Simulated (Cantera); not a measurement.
Standard-state values (1 bar) from the NASA 1993 polynomials, evaluated with Cantera. Values are per mole of reaction as written; species without (g) are pure solids or liquids, kept so even where they would boil at 1 bar.

N2(g) + 2 TiO2 = 2 Ti + 2 NO2(g)

```tsv
T (K)	ΔH° (kJ)	ΔS° (J/K)	ΔG° (kJ)	log10 K	condensed phases
850	1947.3	229.2	1752.4	-107.69	TiO2(rutile), Ti(α)
950	[?]	[?]	[?]	[?]	TiO2(rutile), Ti(α)
1050	1944.8	226.6	1706.9	-84.91	TiO2(rutile), Ti(α)
1150	[?]	[?]	[?]	[?]	TiO2(rutile), Ti(α)
1250	[?]	[?]	[?]	[?]	TiO2(rutile), Ti(β)
1350	1949.2	230.6	1637.9	-63.37	TiO2(rutile), Ti(β)
1450	[?]	[?]	[?]	[?]	TiO2(rutile), Ti(β)
```

Complete the blanks.


- 950, ΔH° (kJ): 1945.9
- 950, ΔS° (J/K): 227.7
- 950, ΔG° (kJ): 1729.6
- 950, log10 K: -95.10
- 1150, ΔH° (kJ): 1945.1
- 1150, ΔS° (J/K): 226.8
- 1150, ΔG° (kJ): 1684.2
- 1150, log10 K: -76.50
- 1250, ΔH° (kJ): 1950.9
- 1250, ΔS° (J/K): 231.9
- 1250, ΔG° (kJ): 1661.0
- 1250, log10 K: -69.41
- 1450, ΔH° (kJ): 1947.8
- 1450, ΔS° (J/K): 229.6
- 1450, ΔG° (kJ): 1614.9
- 1450, log10 K: -58.17
